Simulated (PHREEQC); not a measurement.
Dissolve 29 mmol/kgw HF, 1 mmol/kgw (CH3)4NF and 0.38 mmol/kgw H4SiO4 at 40 °C. Closed to the air; pH follows from the charge balance.

The numbers come from PHREEQC with the ion-association model, phreeqc.dat.

**Question.** Give the saturation index SI = log(IAP/K) of Quartz (SiO2), SiO2(a) (SiO2), Chalcedony (SiO2), before anything precipitates. Which could form?

**Answer.** Quartz -4.74; SiO2(a) -5.91; Chalcedony -5.12. All of them are undersaturated. (pH 2.46.)

(CH3)4N+ isn't in the database: it is added as a free cation with an ion size of 4 Å. Away from 25 °C the constants follow the database's enthalpies or fits; those with neither stay at their 25 °C values. SiF6-2 is the database's only silicon fluoride.
